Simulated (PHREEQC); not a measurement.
Part of a PHREEQC output (ion-association model, wateq4f.dat) (species under 1e-09 mol/kgw left out):

```
Initial solution 1.

-----------------------------Solution composition------------------------------

	Elements           Molality       Moles

	C(4)              3.300e-04   3.300e-04
	Cd                2.500e-02   2.500e-02
	Cl                5.166e-02   5.166e-02
	Cu(2)             8.300e-04   8.300e-04
	Na                3.300e-04   3.300e-04

----------------------------Description of solution----------------------------

                                       pH  =   6.293      Charge balance
                                       pe  =   4.000
                        Activity of water  =   0.999
                 Ionic strength (mol/kgw)  =   4.484e-02
                       Mass of water (kg)  =   1.000e+00
                 Total alkalinity (eq/kg)  =   3.300e-04
                       Total CO2 (mol/kg)  =   3.300e-04
                       Temperature (°C)  =  20.00
                  Electrical balance (eq)  =   4.497e-17
 Percent error, 100*(Cat-|An|)/(Cat+|An|)  =   0.00
                               Iterations  =   8
                                  Total H  = 1.110127e+02
                                  Total O  = 5.550719e+01

----------------------------Distribution of species----------------------------

                                               Log       Log       Log    mole V
   Species          Molality    Activity  Molality  Activity     Gamma  cm³/mol

   H+              5.935e-07   5.099e-07    -6.227    -6.293    -0.066      0.00
   OH-             1.622e-08   1.330e-08    -7.790    -7.876    -0.086     (0)
   H2O             5.551e+01   9.990e-01     1.744    -0.000     0.000     18.05
C(4)          3.300e-04
   CO2             1.368e-04   1.382e-04    -3.864    -3.860     0.004     (0)
   HCO3-           1.344e-04   1.124e-04    -3.871    -3.949    -0.078     (0)
   CuHCO3+         2.306e-05   1.911e-05    -4.637    -4.719    -0.082     (0)
   CdHCO3+         1.894e-05   1.570e-05    -4.723    -4.804    -0.082     (0)
   CuCO3           1.674e-05   1.691e-05    -4.776    -4.772     0.004     (0)
   CdCO3           3.223e-08   3.256e-08    -7.492    -7.487     0.004     (0)
   CO3-2           1.902e-08   9.281e-09    -7.721    -8.032    -0.312     (0)
   NaHCO3          1.715e-08   1.732e-08    -7.766    -7.761     0.004     (0)
Cd            2.500e-02
   CdCl+           1.422e-02   1.179e-02    -1.847    -1.929    -0.082     (0)
   Cd+2            9.364e-03   4.417e-03    -2.029    -2.355    -0.326     (0)
   CdCl2           1.357e-03   1.371e-03    -2.868    -2.863     0.004     (0)
   CdCl3-          2.748e-05   2.277e-05    -4.561    -4.643    -0.082     (0)
   CdHCO3+         1.894e-05   1.570e-05    -4.723    -4.804    -0.082     (0)
   CdOHCl          8.471e-06   8.559e-06    -5.072    -5.068     0.004     (0)
   CdOH+           5.957e-07   4.937e-07    -6.225    -6.307    -0.082     (0)
   Cd2OH+3         6.170e-08   1.138e-08    -7.210    -7.944    -0.734     (0)
   CdCO3           3.223e-08   3.256e-08    -7.492    -7.487     0.004     (0)
Cl            5.166e-02
   Cl-             3.461e-02   2.842e-02    -1.461    -1.546    -0.085     (0)
   CdCl+           1.422e-02   1.179e-02    -1.847    -1.929    -0.082     (0)
   CdCl2           1.357e-03   1.371e-03    -2.868    -2.863     0.004     (0)
   CdCl3-          2.748e-05   2.277e-05    -4.561    -4.643    -0.082     (0)
   CuCl+           2.455e-05   2.024e-05    -4.610    -4.694    -0.084     (0)
   CdOHCl          8.471e-06   8.559e-06    -5.072    -5.068     0.004     (0)
   CuCl2           2.894e-07   2.924e-07    -6.539    -6.534     0.004     (0)
Cu(2)         8.300e-04
   Cu+2            6.809e-04   3.393e-04    -3.167    -3.469    -0.302     (0)
   Cu(OH)2         2.693e-05   2.721e-05    -4.570    -4.565     0.004     (0)
   Cu2(OH)2+2      2.474e-05   1.167e-05    -4.607    -4.933    -0.326     (0)
   CuCl+           2.455e-05   2.024e-05    -4.610    -4.694    -0.084     (0)
   CuHCO3+         2.306e-05   1.911e-05    -4.637    -4.719    -0.082     (0)
   CuCO3           1.674e-05   1.691e-05    -4.776    -4.772     0.004     (0)
   CuOH+           8.063e-06   6.648e-06    -5.093    -5.177    -0.084     (0)
   CuCl2           2.894e-07   2.924e-07    -6.539    -6.534     0.004     (0)
Na            3.300e-04
   Na+             3.300e-04   2.742e-04    -3.482    -3.562    -0.080     (0)
   NaHCO3          1.715e-08   1.732e-08    -7.766    -7.761     0.004     (0)

------------------------------Saturation indices-------------------------------

  Phase               SI** log IAP   log K(293 K,   1 atm)

  Atacamite         2.82     10.39    7.57  Cu2(OH)3Cl
  Azurite           2.73      6.86    4.14  Cu3(OH)2(CO3)2
  Cd(gamma)       -24.17    -10.35   13.82  Cd
  Cd(OH)2          -3.42     10.23   13.65  Cd(OH)2
  Cd(OH)2(a)       -3.76     10.23   13.99  Cd(OH)2
  CdCl2            -4.82     -5.45   -0.62  CdCl2
  CdCl2:2.5H2O     -3.49     -5.45   -1.96  CdCl2:2.5H2O
  CdCl2:H2O        -3.76     -5.45   -1.69  CdCl2:H2O
  CdMetal         -24.07    -10.35   13.72  Cd
  CdOHCl           -1.22      2.39    3.61  CdOHCl
  CO2(g)           -2.45     -3.86   -1.41  CO2
  Cu(OH)2           0.28      9.11    8.83  Cu(OH)2
  CuCO3            -1.87    -11.50   -9.63  CuCO3
  H2(g)           -20.59    -23.71   -3.13  H2
  H2O(g)           -1.64     -0.00    1.64  H2O
  Halite           -6.68     -5.11    1.57  NaCl
  Malachite         2.59      7.99    5.40  Cu2(OH)2CO3
  Melanothallite  -10.45     -6.56    3.88  CuCl2
  Monteponite      -3.85     10.23   14.08  CdO
  Nahcolite        -6.92     -7.51   -0.59  NaHCO3
  Natron          -13.65    -15.16   -1.51  Na2CO3:10H2O
  O2(g)           -43.74    -46.60   -2.85  O2
  Otavite           1.71    -10.39  -12.10  CdCO3
  Tenorite          1.30      9.12    7.81  CuO
  Thermonatrite   -15.32    -15.16    0.16  Na2CO3:H2O
  Trona           -22.10    -22.67   -0.57  NaHCO3:Na2CO3:2H2O

**For a gas, SI = log10(fugacity). Fugacity = pressure * phi / 1 atm.
  For ideal gases, phi = 1.
```

Task: What share of the C does its main species hold, and what mean charge does dissolved C carry?

Result: CO2 holds 41 % of the C; over all its species the charge per C is -0.28.

This is a speciation only: nothing precipitates in the calculation. Saturation is exceeded, for instance for Otavite, Atacamite; the values hold only as long as no solid forms. Rows of some solids may be left out of the saturation table. The pe isn't typed and stays at its default of 4, so the indices of metals, sulfur and redox gases mean little.
